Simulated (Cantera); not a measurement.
A Cantera script and what it prints.

```python
import numpy as np
import cantera as ct

gas_names = """
    AL ALC ALN ALO ALO2 AL2 AL2O AL2O2 C CN CO CO2 C2 CCN CNC C2N2 C2O C3 C3O2 C4 C4N2 C5 N NCO NO NO2
    NO3 N2 N2O O O2 O3
""".split()
cond_names = """
    AL(cr) AL(L) ALN(s) AL2O3(a) AL2O3(L) C(gr)
""".split()


def load(file, names, dense=False):
    # The tables refer to 1 bar. Condensed volumes are neglected.
    table = {s.name: s for s in ct.Species.list_from_file(file)}
    out = []
    for n in names:
        d = dict(table[n].input_data)
        d["thermo"] = dict(d["thermo"], **{"reference-pressure": 1e5})
        if dense:
            d["equation-of-state"] = {"model": "constant-volume", "density": "1e6 g/cm^3"}
        out.append(ct.Species.from_dict(d))
    return out


gas = ct.Solution(thermo="ideal-gas", species=load("nasa_gas.yaml", gas_names))
cond = {s.name: ct.Solution(thermo="fixed-stoichiometry", species=[s], name=s.name)
        for s in load("nasa_condensed.yaml", cond_names, dense=True)}
atoms = {
    'Al': {'AL': 1},
    'CO2': {'C': 1, 'O': 2},
    'N2': {'N': 2},
}
top_T = {'ALN(s)': 2750, 'C(gr)': 4500}  # K; cautious upper limits of use, not melting points


def equilibrate(T, P, feed):
    n = {}
    for name, mol in feed.items():
        for a, k in atoms[name].items():
            n[a] = n.get(a, 0.0) + k * mol
    gas.TPX = T, P, n
    mass = sum(n.values()) * gas.mean_molecular_weight
    gas.equilibrate("TP")
    valid = [c for c in cond.values() if c.min_temp <= T <= top_T.get(c.name, c.max_temp)]
    mix = ct.Mixture([(gas, mass / gas.mean_molecular_weight)] + [(c, 0.0) for c in valid])
    mix.T, mix.P = T, P
    mix.equilibrate("TP", solver="vcs", rtol=1e-11, max_steps=5000)
    return mix


results = []
P = 2100  # Pa
for T in [1098, 1148, 1198, 1248, 1298, 1348, 1398, 1448, 1498, 1548, 1598, 1648, 1698]:
    for m in [0.17, 0.35, 0.72, 1.5, 3, 6, 12, 25]:
        feed = {'Al': 1, 'CO2': m, 'N2': 100}  # mol
        mix = equilibrate(T, P, feed)
        results.append((T, P, feed, dict(zip(mix.species_names, mix.species_moles))))

for T, P, feed, n in results:
    print(f"{T:7g} {feed['CO2']:10.4g}  " + (" + ".join(c for c in cond_names if n.get(c, 0) > 1e-12) or "gas only"))
```

Output:

```
   1098       0.17  ALN(s) + AL2O3(a) + C(gr)
   1098       0.35  ALN(s) + AL2O3(a) + C(gr)
   1098       0.72  ALN(s) + AL2O3(a) + C(gr)
   1098        1.5  AL2O3(a) + C(gr)
   1098          3  AL2O3(a)
   1098          6  AL2O3(a)
   1098         12  AL2O3(a)
   1098         25  AL2O3(a)
   1148       0.17  ALN(s) + AL2O3(a) + C(gr)
   1148       0.35  ALN(s) + AL2O3(a) + C(gr)
   1148       0.72  ALN(s) + AL2O3(a) + C(gr)
   1148        1.5  AL2O3(a) + C(gr)
   1148          3  AL2O3(a)
   1148          6  AL2O3(a)
   1148         12  AL2O3(a)
   1148         25  AL2O3(a)
   1198       0.17  ALN(s) + AL2O3(a)
   1198       0.35  ALN(s) + AL2O3(a) + C(gr)
   1198       0.72  ALN(s) + AL2O3(a) + C(gr)
   1198        1.5  AL2O3(a) + C(gr)
   1198          3  AL2O3(a)
   1198          6  AL2O3(a)
   1198         12  AL2O3(a)
   1198         25  AL2O3(a)
   1248       0.17  ALN(s) + AL2O3(a)
   1248       0.35  ALN(s) + AL2O3(a)
   1248       0.72  ALN(s) + AL2O3(a) + C(gr)
   1248        1.5  AL2O3(a) + C(gr)
   1248          3  AL2O3(a)
   1248          6  AL2O3(a)
   1248         12  AL2O3(a)
   1248         25  AL2O3(a)
   1298       0.17  ALN(s) + AL2O3(a)
   1298       0.35  ALN(s) + AL2O3(a)
   1298       0.72  ALN(s) + AL2O3(a)
   1298        1.5  AL2O3(a) + C(gr)
   1298          3  AL2O3(a)
   1298          6  AL2O3(a)
   1298         12  AL2O3(a)
   1298         25  AL2O3(a)
   1348       0.17  ALN(s) + AL2O3(a)
   1348       0.35  ALN(s) + AL2O3(a)
   1348       0.72  ALN(s) + AL2O3(a)
   1348        1.5  ALN(s) + AL2O3(a)
   1348          3  AL2O3(a)
   1348          6  AL2O3(a)
   1348         12  AL2O3(a)
   1348         25  AL2O3(a)
   1398       0.17  ALN(s) + AL2O3(a)
   1398       0.35  ALN(s) + AL2O3(a)
   1398       0.72  ALN(s) + AL2O3(a)
   1398        1.5  ALN(s) + AL2O3(a)
   1398          3  AL2O3(a)
   1398          6  AL2O3(a)
   1398         12  AL2O3(a)
   1398         25  AL2O3(a)
   1448       0.17  ALN(s) + AL2O3(a)
   1448       0.35  ALN(s) + AL2O3(a)
   1448       0.72  ALN(s) + AL2O3(a)
   1448        1.5  ALN(s) + AL2O3(a)
   1448          3  AL2O3(a)
   1448          6  AL2O3(a)
   1448         12  AL2O3(a)
   1448         25  AL2O3(a)
   1498       0.17  ALN(s) + AL2O3(a)
   1498       0.35  ALN(s) + AL2O3(a)
   1498       0.72  ALN(s) + AL2O3(a)
   1498        1.5  ALN(s) + AL2O3(a)
   1498          3  AL2O3(a)
   1498          6  AL2O3(a)
   1498         12  AL2O3(a)
   1498         25  AL2O3(a)
   1548       0.17  ALN(s) + AL2O3(a)
   1548       0.35  ALN(s) + AL2O3(a)
   1548       0.72  ALN(s) + AL2O3(a)
   1548        1.5  AL2O3(a)
   1548          3  AL2O3(a)
   1548          6  AL2O3(a)
   1548         12  AL2O3(a)
   1548         25  AL2O3(a)
   1598       0.17  ALN(s) + AL2O3(a)
   1598       0.35  ALN(s) + AL2O3(a)
   1598       0.72  ALN(s) + AL2O3(a)
   1598        1.5  AL2O3(a)
   1598          3  AL2O3(a)
   1598          6  AL2O3(a)
   1598         12  AL2O3(a)
   1598         25  AL2O3(a)
   1648       0.17  ALN(s) + AL2O3(a)
   1648       0.35  ALN(s) + AL2O3(a)
   1648       0.72  ALN(s) + AL2O3(a)
   1648        1.5  AL2O3(a)
   1648          3  AL2O3(a)
   1648          6  AL2O3(a)
   1648         12  AL2O3(a)
   1648         25  AL2O3(a)
   1698       0.17  ALN(s) + AL2O3(a)
   1698       0.35  ALN(s) + AL2O3(a)
   1698       0.72  ALN(s) + AL2O3(a)
   1698        1.5  AL2O3(a)
   1698          3  AL2O3(a)
   1698          6  AL2O3(a)
   1698         12  AL2O3(a)
   1698         25  AL2O3(a)
```

Equilibrium computed with Cantera from the NASA thermochemical tables; the gas is ideal and each condensed phase is pure. Mutual solubility and eutectic melting of coexisting phases are not modelled.
